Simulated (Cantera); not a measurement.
Feed: 1 mol C₃H₆, 27 mol H₂, 0.043 mol NH₃, equilibrated at 850 K and 133 Pa.

Cantera equilibrium calculation (NASA polynomials, part measured and part estimated; ideal gas, pure solids and liquids). Candidate condensed phases: C, C₆H₆, C₇H₈, C₈H₁₈; 92 gas species. The numbers say what is thermodynamically allowed, not how fast it happens.

Base state: H₂ 0.998, CH₄ 0.000827, N₂ 0.000715 (mole fractions); condensed: C(graphite).

### Question
What changes in the equilibrium state with this change: C₃H₆ replaced by CH₃OH?

### Answer
| species | before | after |
|---|---|---|
| H₂ | 0.998 | 0.966 |
| CO | 0 | 0.0327 |
| N₂ | 0.000715 | 0.000715 |
| H₂O | 0 | 0.000456 |
| CO₂ | 0 | 4.72e-5 |
| CH₄ | 0.000827 | 0.000504 |
| C(graphite), mol | 2.98 | 0 |
Further candidate phases: H₂O.
